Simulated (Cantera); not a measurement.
Standard-state values (1 bar) from the NASA 1993 polynomials, evaluated with Cantera. Values are per mole of reaction as written; species without (g) are pure solids or liquids, kept so even where they would boil at 1 bar.

2 Ni₃S₂ ⇌ Ni₃S₄ + 3 Ni

```tsv
T (K)	ΔH° (kJ)	ΔS° (J/K)	ΔG° (kJ)	log10 K
350	___	___	___	___
375	___	___	___	___
400	132.5	11.0	128.1	-16.72
425	132.8	11.7	127.8	-15.70
450	133.1	12.5	127.5	-14.80
475	133.5	13.3	127.1	-13.98
500	133.9	14.1	126.8	-13.25
525	134.3	15.1	126.4	-12.58
550	___	___	___	___
575	135.6	17.3	125.6	-11.41
600	___	___	___	___
```

Problem. Complete the blanks.

Solution. 
- 350, ΔH° (kJ): 132.0
- 350, ΔS° (J/K): 9.7
- 350, ΔG° (kJ): 128.6
- 350, log10 K: -19.19
- 375, ΔH° (kJ): 132.2
- 375, ΔS° (J/K): 10.3
- 375, ΔG° (kJ): 128.3
- 375, log10 K: -17.87
- 550, ΔH° (kJ): 134.9
- 550, ΔS° (J/K): 16.1
- 550, ΔG° (kJ): 126.0
- 550, log10 K: -11.97
- 600, ΔH° (kJ): 136.4
- 600, ΔS° (J/K): 18.7
- 600, ΔG° (kJ): 125.2
- 600, log10 K: -10.90
